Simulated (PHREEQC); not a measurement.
Predominance of Ca at 25 °C: total Ca 1e-05 mol/kgw, Cl 0.0058, in an inert sodium salt; pH is set by adding NaOH or an inert acid, and the ionic strength runs from 0.12 to 0.74 mol/kgw over the map. No CO2 enters from the air. The second axis is log10 of total P in mol/kgw; Ca is present as Ca, under 0.21 atm of O2. Solids allowed: Portlandite, Hydroxyapatite. Others were left out.  Each point names the form that holds most of the Ca.

The numbers come from PHREEQC with the ion-association model, wateq4f.dat.

```
log total P | pH from 4 to 13 in steps of 0.75
  -1.2 | A A A A D D C C C C C C C
 -1.53 | A A A A A D B B C C C C C
 -1.87 | A A A A A A B B B C C C B
  -2.2 | A A A A A A A B B B B B B
 -2.53 | A A A A A A A B B B B B B
 -2.87 | A A A A A A A B B B B B B
  -3.2 | A A A A A A A B B B B B B
 -3.53 | A A A A A A A A B B B B B
 -3.87 | A A A A A A A A B B B B B
  -4.2 | A A A A A A A A B B B B B
 -4.53 | A A A A A A A A A B B B B
 -4.87 | A A A A A A A A A B B B B
  -5.2 | A A A A A A A A A A B B B
```

Key: A = Ca+2, B = Hydroxyapatite (solid), C = CaPO4-, D = CaHPO4 (aq).

Phases and species missing from the database can't appear, and slow reactions may keep a real system off this map. H3PO4, which wateq4f.dat lacks, is added to it with the constant of phreeqc.dat.
